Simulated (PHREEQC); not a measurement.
Part of a PHREEQC output (ion-association model, phreeqc.dat) (species under 1e-09 mol/kgw left out):

```
Initial solution 1.

-----------------------------Solution composition------------------------------

	Elements           Molality       Moles

	F                 1.920e-01   1.920e-01
	N(-3)             1.500e-01   1.500e-01
	Si                1.400e-06   1.400e-06

----------------------------Description of solution----------------------------

                                       pH  =   3.677      Charge balance
                                       pe  =   4.000
    Specific Conductance (µS/cm,  20°C)  = 13467
                        Density (g/cm³)  =   1.00138
                               Volume (L)  =   1.00501
                        Activity of water  =   0.994
                 Ionic strength (mol/kgw)  =   1.503e-01
                       Mass of water (kg)  =   1.000e+00
                 Total alkalinity (eq/kg)  =  -4.200e-02
                       Temperature (°C)  =  20.00
                  Electrical balance (eq)  =  -2.099e-14
 Percent error, 100*(Cat-|An|)/(Cat+|An|)  =  -0.00
                               Iterations  =  20
                                  Total H  = 1.116544e+02
                                  Total O  = 5.550622e+01

----------------------------Distribution of species----------------------------

                                               Log       Log       Log    mole V
   Species          Molality    Activity  Molality  Activity     Gamma  cm³/mol

   H+              2.599e-04   2.106e-04    -3.585    -3.677    -0.091      0.00
   H2O             5.551e+01   9.944e-01     1.744    -0.002     0.000     18.05
F             1.920e-01
   F-              1.364e-01   9.976e-02    -0.865    -1.001    -0.136     -1.07
   HF              2.784e-02   2.882e-02    -1.555    -1.540     0.015     12.26
   HF2-            1.390e-02   1.058e-02    -1.857    -1.976    -0.118     22.13
   SiF6-2          1.400e-06   4.640e-07    -5.854    -6.333    -0.480     43.51
N(-3)         1.500e-01
   NH4+            1.500e-01   1.065e-01    -0.824    -0.973    -0.149     18.04
   NH3             1.944e-07   2.012e-07    -6.711    -6.696     0.015     24.19
Si            1.400e-06
   SiF6-2          1.400e-06   4.640e-07    -5.854    -6.333    -0.480     43.51

------------------------------Saturation indices-------------------------------

  Phase               SI** log IAP   log K(293 K,   1 atm)

  Chalcedony      -12.40    -16.01   -3.61  SiO2
  H2(g)           -15.39    -18.48   -3.09  H2
  H2O(g)           -1.64     -0.00    1.63  H2O
  NH3(g)           -8.60     -6.70    1.90  NH3
  O2(g)           -54.21    -57.06   -2.85  O2
  Quartz          -11.95    -16.01   -4.06  SiO2
  SiO2(a)         -13.26    -16.01   -2.75  SiO2

**For a gas, SI = log10(fugacity). Fugacity = pressure * phi / 1 atm.
  For ideal gases, phi = 1.
```

Task: What share of the F does its main species hold, and what mean charge does dissolved F carry?

Result: F- holds 71 % of the F; over all its species the charge per F is -0.78.

Precipitation was switched off in this run. Species that the database lacks are ignored. SiF6-2 is the database's only silicon fluoride. Rows of some solids may be left out of the saturation table. The pe isn't typed and stays at its default of 4, so the indices of metals, sulfur and redox gases mean little. The printed conductance leaves out ions that have no diffusion coefficient in the database.
